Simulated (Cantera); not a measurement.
Input: 1 mol acetone, 0.73 mol NH₃, 46 mol H₂, at 300 Torr.

Equilibrium computed with Cantera from the NASA thermochemical tables; the gas is ideal and each condensed phase is pure. Candidate condensed phases: C, C₆H₆, C₇H₈, C₈H₁₈, H₂O; 136 gas species. The feed counts by its element totals alone. Kinetics and transport are ignored. All values below are at 1450 K.

Base state: H₂ 0.972, CO 0.0194, N₂ 0.00707, CH₄ 0.00125, HCN 6.08e-5, H₂O 1.89e-5, H 1.47e-5 (mole fractions); condensed: C(graphite).

**Question.** What changes in the equilibrium state with this change: NH₃ from 0.73 to 1 mol?

**Answer.** 
```
species            before    after
----------------  -------  -------
H₂                  0.972    0.970
CO                 0.0194   0.0192
N₂                0.00707  0.00959
HCN               6.08e-5  7.08e-5
H₂O               1.89e-5  1.86e-5
C(graphite), mol     1.93     1.93
```
